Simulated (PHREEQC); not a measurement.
0.4 mol of Quartz (SiO2) reacts with 1 kg of water at 25 °C by the database's rate law, with 7.9 m² per mol, salt factor 1. O2 is buffered at 0.21 atm. CO2 is held at log p = -1.5 (atm). Precipitation was switched off in this run.

Base run: PHREEQC, ion-association model, phreeqc.dat. Each further column changes one thing. The table gives dissolved Si (mol/kgw).

```csv
time (s),base,surface area ten times larger,temperature from 25 to 40 °C
3.12e7,1.99e-6,1.83e-5,1.10e-5
9.38e7,5.85e-6,4.58e-5,3.10e-5
1.56e8,9.56e-6,6.45e-5,4.85e-5
2.19e8,1.31e-5,7.73e-5,6.38e-5
3.12e8,1.82e-5,8.92e-5,8.31e-5
3.75e8,2.15e-5,9.41e-5,9.40e-5
4.38e8,2.46e-5,9.74e-5,0.000104
5.00e8,2.76e-5,9.97e-5,0.000112
```

 Constants without temperature data keep their 25 °C values here.
